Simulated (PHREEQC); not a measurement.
Part of a PHREEQC output (ion-association model, phreeqc.dat) (species under 1e-09 mol/kgw left out):

```
Initial solution 1.

-----------------------------Solution composition------------------------------

	Elements           Molality       Moles

	C(4)              1.400e-02   1.400e-02
	K                 1.700e-02   1.700e-02
	Na                2.800e-02   2.800e-02

----------------------------Description of solution----------------------------

                                       pH  =  11.233      Charge balance
                                       pe  =   4.000
    Specific Conductance (µS/cm,  57°C)  = 10857
                        Density (g/cm³)  =   0.98704
                               Volume (L)  =   1.01561
                        Activity of water  =   0.999
                 Ionic strength (mol/kgw)  =   4.643e-02
                       Mass of water (kg)  =   1.000e+00
                 Total alkalinity (eq/kg)  =   4.500e-02
                       Total CO2 (mol/kg)  =   1.400e-02
                       Temperature (°C)  =  57.00
                  Electrical balance (eq)  =  -2.092e-14
 Percent error, 100*(Cat-|An|)/(Cat+|An|)  =  -0.00
                               Iterations  =   9
                                  Total H  = 1.110301e+02
                                  Total O  = 5.556557e+01

----------------------------Distribution of species----------------------------

                                               Log       Log       Log    mole V
   Species          Molality    Activity  Molality  Activity     Gamma  cm³/mol

   OH-             1.735e-02   1.400e-02    -1.761    -1.854    -0.093     -3.61
   H2O             5.551e+01   9.988e-01     1.744    -0.001     0.000     18.30
C(4)          1.400e-02
   CO3-2           7.540e-03   3.473e-03    -2.123    -2.459    -0.337     -4.97
   NaCO3-          6.109e-03   4.981e-03    -2.214    -2.303    -0.089      0.43
   HCO3-           3.491e-04   2.876e-04    -3.457    -3.541    -0.084     26.09
   NaHCO3          2.437e-06   2.463e-06    -5.613    -5.609     0.005      1.80
   CO2             3.228e-09   3.262e-09    -8.491    -8.486     0.005     36.03
K             1.700e-02
   K+              1.700e-02   1.373e-02    -1.770    -1.862    -0.093      9.88
Na            2.800e-02
   Na+             2.189e-02   1.793e-02    -1.660    -1.746    -0.087     -0.10
   NaCO3-          6.109e-03   4.981e-03    -2.214    -2.303    -0.089      0.43
   NaHCO3          2.437e-06   2.463e-06    -5.613    -5.609     0.005      1.80

------------------------------Saturation indices-------------------------------

  Phase               SI** log IAP   log K(330 K,   1 atm)

  CO2(g)           -6.72     -8.49   -1.76  CO2
  H2(g)           -30.60    -33.74   -3.14  H2
  H2O(g)           -0.77     -0.00    0.77  H2O
  O2(g)           -12.52    -15.57   -3.06  O2

**For a gas, SI = log10(fugacity). Fugacity = pressure * phi / 1 atm.
  For ideal gases, phi = 1.
```

Q: What share of the Na does its main species hold, and what mean charge does dissolved Na carry?

A: Na+ holds 78 % of the Na; over all its species the charge per Na is 0.56.

This is a speciation only: nothing precipitates in the calculation. Species that the database lacks are ignored. Constants without temperature data keep their 25 °C values here. Rows of some solids may be left out of the saturation table. The pe isn't typed and stays at its default of 4, so the indices of metals, sulfur and redox gases mean little. Solids whose constants lack an enthalpy keep their 25 °C log K in the table.
